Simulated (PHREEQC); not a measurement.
Consider water at 58 °C with 0.0059 mol HNO3 and 0.0028 mol MgCl2 per kg of water. Closed to the air; pH follows from the charge balance.

Model: ion-association model, wateq4f.dat, run in PHREEQC.

Each row changes one thing in this solution. This is a speciation only: nothing precipitates in the calculation.

```tsv
case	pH	SI of Brucite (Mg(OH)2)
as made	2.28	-13.07
HNO3 left out	6.37	-4.85
diluted 5-fold with water	…	-12.31
HNO3 from 0.0059 to 0.059 mol/kgw	…	-15.17
HNO3 from 0.0059 to 0.0295 mol/kgw	…	…
MgCl2 from 0.0028 to 0.014 mol/kgw	2.30	-12.44
MgCl2 from 0.0028 to 0.00252 mol/kgw	2.28	-13.11
```

Problem. Complete the blanks.

Solution. 
- diluted 5-fold with water, pH: 2.95
- HNO3 from 0.0059 to 0.059 mol/kgw, pH: 1.31
- HNO3 from 0.0059 to 0.0295 mol/kgw, pH: 1.60
- HNO3 from 0.0059 to 0.0295 mol/kgw, SI of Brucite (Mg(OH)2): -14.52

Species that the database lacks are ignored. Constants without temperature data keep their 25 °C values here.
